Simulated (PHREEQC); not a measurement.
PHREEQC input (ion-association model, phreeqc.dat):

```
SOLUTION 1
  temp 25
  units mmol/kgw
  pH 7 charge
  N(5) 1.84
  Cu(2) 0.92
END
```

Output:

```
Initial solution 1.

-----------------------------Solution composition------------------------------

	Elements           Molality       Moles

	Cu(2)             9.200e-04   9.200e-04
	N(5)              1.840e-03   1.840e-03

----------------------------Description of solution----------------------------

                                       pH  =   5.305      Charge balance
                                       pe  =   4.000
    Specific Conductance (µS/cm,  25°C)  = 221
                        Density (g/cm³)  =   0.99719
                               Volume (L)  =   1.00300
                        Activity of water  =   1.000
                 Ionic strength (mol/kgw)  =   2.757e-03
                       Mass of water (kg)  =   1.000e+00
                 Total alkalinity (eq/kg)  =   2.837e-15
                       Temperature (°C)  =  25.00
                  Electrical balance (eq)  =   4.649e-15
 Percent error, 100*(Cat-|An|)/(Cat+|An|)  =   0.00
                               Iterations  =  10
                                  Total H  = 1.110124e+02
                                  Total O  = 5.551174e+01

----------------------------Distribution of species----------------------------

                                               Log       Log       Log    mole V
   Species          Molality    Activity  Molality  Activity     Gamma  cm³/mol

   H+              5.223e-06   4.952e-06    -5.282    -5.305    -0.023      0.00
   OH-             2.166e-09   2.044e-09    -8.664    -8.690    -0.025     -4.09
   H2O             5.551e+01   1.000e+00     1.744    -0.000     0.000     18.07
Cu(2)         9.200e-04
   Cu+2            9.154e-04   7.321e-04    -3.038    -3.135    -0.097    -26.54
   CuOH+           1.566e-06   1.478e-06    -5.805    -5.830    -0.025     (0)
   Cu2(OH)2+2      1.204e-06   9.563e-07    -5.919    -6.019    -0.100     (0)
   Cu(OH)2         6.233e-07   6.237e-07    -6.205    -6.205     0.000     (0)
   Cu(OH)3-        8.040e-15   7.590e-15   -14.095   -14.120    -0.025     (0)
   Cu(OH)4-2       3.851e-22   3.058e-22   -21.414   -21.515    -0.100     (0)
H(0)          3.469e-22
   H2              1.735e-22   1.736e-22   -21.761   -21.760     0.000     28.61
N(5)          1.840e-03
   NO3-            1.840e-03   1.735e-03    -2.735    -2.761    -0.025     29.51
O(0)          0.000e+00
   O2              0.000e+00   0.000e+00   -48.859   -48.859     0.000     30.40

------------------------------Saturation indices-------------------------------

  Phase               SI** log IAP   log K(298 K,   1 atm)

  H2(g)           -18.66    -21.76   -3.10  H2
  H2O(g)           -1.50     -0.00    1.50  H2O
  O2(g)           -45.97    -48.86   -2.89  O2

**For a gas, SI = log10(fugacity). Fugacity = pressure * phi / 1 atm.
  For ideal gases, phi = 1.
```

No solid was allowed to form. Complexes and solids missing from the database can't appear. Rows of some solids may be left out of the saturation table. The pe isn't typed and stays at its default of 4, so the indices of metals, sulfur and redox gases mean little.
